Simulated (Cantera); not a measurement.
Input: 1 mol SiC, 0.11 mol N2O, a varied amount of H2, at 26.0 Pa.

Equilibrium computed with Cantera from the NASA thermochemical tables; the gas is ideal and each condensed phase is pure. Candidate condensed phases: C, C6H6, C7H8, C8H18, H2O, Si, SiC, SiO2, Si2N2O, Si3N4; 151 gas species. Mutual solubility and eutectic melting of coexisting phases are not modelled. Rates play no part.

Question: What condenses at these points (T in °C, n(H2) in mol): (1025, 2.8); (1050, 4.6); (900, 6.3)?

Answer: 
```
T (°C)  n(H2) in mol  condensed phases  Si condensed (%)
------  ------------  ----------------  ----------------
1025             2.8      SiC + Si2N2O             100.0
1050             4.6      SiC + Si2N2O              99.8
900              6.3  C + SiC + Si2N2O             100.0
```
